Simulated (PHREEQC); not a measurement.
2.8 g of hydrous ferric oxide (600 m²/g; 0.2 weak and 0.005 strong sites per Fe, Dzombak-Morel constants, diffuse double layer) in 1 kg of water with 0.001 mol/kgw of an inert sodium salt and 1.9 mmol/kgw Ag2SO4 and 17 mmol/kgw MgCl2, at 25 °C; the pH is set by adding NaOH or the inert anion's acid. O2 is buffered at 0.21 atm. No CO2 enters from the air. No solid was allowed to form.

The series has 17 steps of pH, from 3 to 11.

Computed with PHREEQC (ion-association model, wateq4f.dat).

Near which pH is half of the S sorbed, and on which side is more sorbed?

Near pH 6.3, with more sorbed at lower pH.

Along this series the solution becomes supersaturated in solids that the run did not let form, among them Brucite, Cerargyrite, Ag2O. The oxide is taken as insoluble; below pH 4 it would dissolve.
